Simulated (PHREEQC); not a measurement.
PHREEQC input (ion-association model, phreeqc.dat):

```
SOLUTION 1
  temp 25
  units mol/kgw
  pH 7 charge
  C(4) 0.1719
  Na 0.341937
  Cl 3.7e-05
END
```

Output:

```
Initial solution 1.

-----------------------------Solution composition------------------------------

	Elements           Molality       Moles

	C(4)              1.719e-01   1.719e-01
	Cl                3.700e-05   3.700e-05
	Na                3.419e-01   3.419e-01

----------------------------Description of solution----------------------------

                                       pH  =  11.181      Charge balance
                                       pe  =   4.000
    Specific Conductance (µS/cm,  25°C)  = 17445
                        Density (g/cm³)  =   1.01546
                               Volume (L)  =   1.00272
                        Activity of water  =   0.993
                 Ionic strength (mol/kgw)  =   3.251e-01
                       Mass of water (kg)  =   1.000e+00
                 Total alkalinity (eq/kg)  =   3.419e-01
                       Total CO2 (mol/kg)  =   1.719e-01
                       Temperature (°C)  =  25.00
                  Electrical balance (eq)  =   8.917e-12
 Percent error, 100*(Cat-|An|)/(Cat+|An|)  =   0.00
                               Iterations  =   9
                                  Total H  = 1.110189e+02
                                  Total O  = 5.602420e+01

----------------------------Distribution of species----------------------------

                                               Log       Log       Log    mole V
   Species          Molality    Activity  Molality  Activity     Gamma  cm³/mol

   OH-             2.282e-03   1.523e-03    -2.642    -2.817    -0.176     -3.25
   H+              8.466e-12   6.598e-12   -11.072   -11.181    -0.108      0.00
   H2O             5.551e+01   9.928e-01     1.744    -0.003     0.000     18.07
C(4)          1.719e-01
   NaCO3-          9.214e-02   6.745e-02    -1.036    -1.171    -0.135      1.00
   CO3-2           7.557e-02   1.996e-02    -1.122    -1.700    -0.578     -3.09
   HCO3-           3.916e-03   2.807e-03    -2.407    -2.552    -0.145     25.94
   NaHCO3          2.659e-04   2.866e-04    -3.575    -3.543     0.033      1.80
   CO2             3.892e-08   4.195e-08    -7.410    -7.377     0.033     34.43
   (CO2)2          2.997e-17   3.230e-17   -16.523   -16.491     0.033     68.87
Cl            3.700e-05
   Cl-             3.700e-05   2.515e-05    -4.432    -4.599    -0.168     18.57
H(0)          5.719e-34
   H2              2.859e-34   3.082e-34   -33.544   -33.511     0.033     28.61
Na            3.419e-01
   Na+             2.495e-01   1.815e-01    -0.603    -0.741    -0.138     -0.79
   NaCO3-          9.214e-02   6.745e-02    -1.036    -1.171    -0.135      1.00
   NaHCO3          2.659e-04   2.866e-04    -3.575    -3.543     0.033      1.80
   NaOH            2.565e-14   2.765e-14   -13.591   -13.558     0.033     (0)
O(0)          8.030e-26
   O2              4.015e-26   4.327e-26   -25.396   -25.364     0.033     30.40

------------------------------Saturation indices-------------------------------

  Phase               SI** log IAP   log K(298 K,   1 atm)

  CO2(g)           -5.91     -7.38   -1.47  CO2
  H2(g)           -30.41    -33.51   -3.10  H2
  H2O(g)           -1.51     -0.00    1.50  H2O
  Halite           -6.91     -5.34    1.57  NaCl
  O2(g)           -22.47    -25.36   -2.89  O2

**For a gas, SI = log10(fugacity). Fugacity = pressure * phi / 1 atm.
  For ideal gases, phi = 1.
```

No solid was allowed to form. Species that the database lacks are ignored. Rows of some solids may be left out of the saturation table. The pe isn't typed and stays at its default of 4, so the indices of metals, sulfur and redox gases mean little.
